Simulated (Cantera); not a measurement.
Mixture: C2H4 : O2 : N2 = 1 : 1.67 : 6.27 (molar parts), at 19500 Torr, adiabatic and at constant pressure. Ignition delay is the time to a rise of 400 K.

Cantera simulation using GRI-Mech 3.0 (53 species, 325 reactions); the numbers are that mechanism's predictions, not measurements. GRI-Mech 3.0 was tuned for natural gas; its chemistry of ethylene as a main component is partial and can be far from experiment. The pressure lies above the range GRI-Mech 3.0 was tuned for (to about 10 atm).

**Question.** What does this change do: C2H4 1 to 0.5 parts?

**Answer.** 
| quantity | before | after |
|---|---|---|
| delay at 1275 K | 0.187 ms | 0.222 ms |
| delay at 1325 K | 67.2 µs | 82.7 µs |
| delay at 1375 K | 26.3 µs | 33.1 µs |
| delay at 1425 K | 11.2 µs | 14.2 µs |
| delay at 1475 K | 5.33 µs | 6.63 µs |
| delay at 1525 K | 2.91 µs | 3.59 µs |
| apparent activation energy between 1425 and 1525 K | 240 kJ/mol | 250 kJ/mol |

**Question.** What does this change do: pressure from 19500 Torr to 3750 Torr?

**Answer.** 
| quantity | before | after |
|---|---|---|
| delay at 1275 K | 0.187 ms | 0.135 ms |
| delay at 1325 K | 67.2 µs | 49.4 µs |
| delay at 1375 K | 26.3 µs | 22.7 µs |
| delay at 1425 K | 11.2 µs | 13.1 µs |
| delay at 1475 K | 5.33 µs | 8.81 µs |
| delay at 1525 K | 2.91 µs | 6.46 µs |
| apparent activation energy between 1425 and 1525 K | 240 kJ/mol | 130 kJ/mol |
